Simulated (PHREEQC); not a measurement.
PHREEQC input (ion-association model, wateq4f.dat):

```
SOLUTION 1
  temp 20
  units mol/kgw
  pH 7 charge
  S(6) 0.016
  Cu(2) 0.016
  B 0.000209
  F 0.000236
  Cl 0.031
  K 0.031
END
```

Output (species under 1e-10 mol/kgw left out):

```
Initial solution 1.

-----------------------------Solution composition------------------------------

	Elements           Molality       Moles

	B                 2.090e-04   2.090e-04
	Cl                3.100e-02   3.100e-02
	Cu(2)             1.600e-02   1.600e-02
	F                 2.360e-04   2.360e-04
	K                 3.100e-02   3.100e-02
	S(6)              1.600e-02   1.600e-02

----------------------------Description of solution----------------------------

                                       pH  =   3.901      Charge balance
                                       pe  =   4.000
                        Activity of water  =   0.998
                 Ionic strength (mol/kgw)  =   7.564e-02
                       Mass of water (kg)  =   1.000e+00
                 Total alkalinity (eq/kg)  =  -2.360e-04
                       Temperature (°C)  =  20.00
                  Electrical balance (eq)  =   6.290e-12
 Percent error, 100*(Cat-|An|)/(Cat+|An|)  =   0.00
                               Iterations  =   9
                                  Total H  = 1.110133e+02
                                  Total O  = 5.557084e+01

----------------------------Distribution of species----------------------------

                                               Log       Log       Log    mole V
   Species          Molality    Activity  Molality  Activity     Gamma  cm³/mol

   H+              1.497e-04   1.255e-04    -3.825    -3.901    -0.077      0.00
   H2O             5.551e+01   9.985e-01     1.744    -0.001     0.000     18.05
B             2.090e-04
   H3BO3           2.089e-04   2.126e-04    -3.680    -3.672     0.008     (0)
   BF2(OH)2-       3.261e-08   2.511e-08    -7.487    -7.600    -0.114     (0)
   BF(OH)3-        1.583e-08   1.219e-08    -7.800    -7.914    -0.114     (0)
   H2BO3-          1.154e-09   8.887e-10    -8.938    -9.051    -0.114     (0)
   BF3OH-          7.491e-10   5.768e-10    -9.125    -9.239    -0.114     (0)
Cl            3.100e-02
   Cl-             3.068e-02   2.411e-02    -1.513    -1.618    -0.105     (0)
   CuCl+           3.175e-04   2.509e-04    -3.498    -3.600    -0.102     (0)
   CuCl2           3.022e-06   3.075e-06    -5.520    -5.512     0.008     (0)
   CuCl3-          3.042e-10   2.404e-10    -9.517    -9.619    -0.102     (0)
Cu(2)         1.600e-02
   Cu+2            1.139e-02   4.960e-03    -1.943    -2.305    -0.361     (0)
   CuSO4           4.271e-03   4.346e-03    -2.369    -2.362     0.008     (0)
   CuCl+           3.175e-04   2.509e-04    -3.498    -3.600    -0.102     (0)
   CuF+            1.638e-05   1.309e-05    -4.786    -4.883    -0.098     (0)
   CuCl2           3.022e-06   3.075e-06    -5.520    -5.512     0.008     (0)
   CuOH+           4.994e-07   3.947e-07    -6.302    -6.404    -0.102     (0)
   Cu2(OH)2+2      1.011e-07   4.114e-08    -6.995    -7.386    -0.390     (0)
   Cu(OH)2         6.448e-09   6.562e-09    -8.191    -8.183     0.008     (0)
   CuCl3-          3.042e-10   2.404e-10    -9.517    -9.619    -0.102     (0)
F             2.360e-04
   F-              1.938e-04   1.519e-04    -3.713    -3.818    -0.106     (0)
   HF              2.570e-05   2.615e-05    -4.590    -4.583     0.008     (0)
   CuF+            1.638e-05   1.309e-05    -4.786    -4.883    -0.098     (0)
   BF2(OH)2-       3.261e-08   2.511e-08    -7.487    -7.600    -0.114     (0)
   HF2-            1.865e-08   1.462e-08    -7.729    -7.835    -0.106     (0)
   BF(OH)3-        1.583e-08   1.219e-08    -7.800    -7.914    -0.114     (0)
   H2F2            2.093e-09   2.130e-09    -8.679    -8.672     0.008     (0)
   BF3OH-          7.491e-10   5.768e-10    -9.125    -9.239    -0.114     (0)
K             3.100e-02
   K+              3.016e-02   2.370e-02    -1.521    -1.625    -0.105     (0)
   KSO4-           8.404e-04   6.776e-04    -3.075    -3.169    -0.094     (0)
S(6)          1.600e-02
   SO4-2           1.083e-02   4.446e-03    -1.965    -2.352    -0.387     (0)
   CuSO4           4.271e-03   4.346e-03    -2.369    -2.362     0.008     (0)
   KSO4-           8.404e-04   6.776e-04    -3.075    -3.169    -0.094     (0)
   HSO4-           6.121e-05   4.874e-05    -4.213    -4.312    -0.099     (0)

------------------------------Saturation indices-------------------------------

  Phase               SI** log IAP   log K(293 K,   1 atm)

  Antlerite        -1.95      6.34    8.29  Cu3(OH)4SO4
  Atacamite        -2.10      5.48    7.57  Cu2(OH)3Cl
  Brochantite      -3.51     11.83   15.34  Cu4(OH)6SO4
  Chalcanthite     -2.00     -4.66   -2.66  CuSO4:5H2O
  Cu(OH)2          -3.33      5.50    8.83  Cu(OH)2
  CuF2             -9.49     -9.94   -0.45  CuF2
  CuF2:2H2O        -5.44     -9.94   -4.50  CuF2:2H2O
  CuOCuSO4        -11.13      0.84   11.97  CuO:CuSO4
  CuSO4            -7.89     -4.66    3.24  CuSO4
  H2(g)           -15.80    -18.93   -3.13  H2
  H2O(g)           -1.64     -0.00    1.64  H2O
  Langite          -5.45     11.83   17.29  Cu4(OH)6SO4:H2O
  Melanothallite   -9.42     -5.54    3.88  CuCl2
  O2(g)           -53.31    -56.16   -2.85  O2
  Tenorite         -2.31      5.50    7.81  CuO

**For a gas, SI = log10(fugacity). Fugacity = pressure * phi / 1 atm.
  For ideal gases, phi = 1.
```

Precipitation was switched off in this run. Species that the database lacks are ignored. Real BF4- forms and hydrolyses slowly; the run takes it at equilibrium. Rows of some solids may be left out of the saturation table. The pe isn't typed and stays at its default of 4, so the indices of metals, sulfur and redox gases mean little.
